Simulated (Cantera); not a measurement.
A perfectly stirred reactor is fed with C2H4 : O2 : N2 = 0.029 : 0.00038 : 1 (molar parts), at 1.70 bar; it is held at 1123 K, and followed from long to short residence time.

Model: GRI-Mech 3.0 (53 species, 325 reactions), integrated in Cantera. GRI-Mech 3.0 was tuned for natural gas; its chemistry of ethylene as a main component is partial and can be far from experiment. GRI-Mech 3.0 stops at C3 and has no aromatics, soot or wall deposition, so with more carbon than oxygen in the feed, carbon stays in small species such as C2H2 where larger ones or solid carbon would form.

**Question.** Predict: x(C2H4) at τ = 1.20 s; x(O2) at τ = 1.20 s; x(H2) at τ = 1.20 s; x(CO) at τ = 1.20 s; x(H) at τ = 1.20 s; x(C2H4) at τ = 34.0 ms; x(O2) at τ = 34.0 ms; x(H2) at τ = 34.0 ms; x(CO) at τ = 34.0 ms; x(H) at τ = 34.0 ms.

**Answer.** 
```json
{
 "x(C2H4) at τ = 1.20 s": "0.0188",
 "x(O2) at τ = 1.20 s": "1.04e-5",
 "x(H2) at τ = 1.20 s": "0.00751",
 "x(CO) at τ = 1.20 s": "0.000633",
 "x(H) at τ = 1.20 s": "1.33e-7",
 "x(C2H4) at τ = 34.0 ms": "0.0258",
 "x(O2) at τ = 34.0 ms": "6.98e-5",
 "x(H2) at τ = 34.0 ms": "0.00176",
 "x(CO) at τ = 34.0 ms": "0.000400",
 "x(H) at τ = 34.0 ms": "4.11e-7"
}
```
